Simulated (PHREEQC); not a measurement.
**Ultrapure water in contact with air or piping (model solution)**

Synthetic water in mg/kgw, 20 °C, pH 5.98, pe 0.8: Na 0.749; K 0.045; Ca 0.177; Mg 0.0462; Cl 0.246; S(6) as SO4 0.845; Alkalinity as HCO3 0.875; Si as SiO2 0.00064; N(-3) as NH4 0.000961; Br 0.00109; B 0.00378.

Valence states are taken as typed.

All values are PHREEQC results (ion-association model, phreeqc.dat), not measurements.

Problem. Give the saturation index SI = log(IAP/K) of Gypsum (CaSO4:2H2O), SiO2(a) (SiO2), Chalcedony (SiO2), before anything precipitates. Which could form?

Solution. Gypsum -5.86; SiO2(a) -5.22; Chalcedony -4.36. All of them are undersaturated. (pH 5.98.)
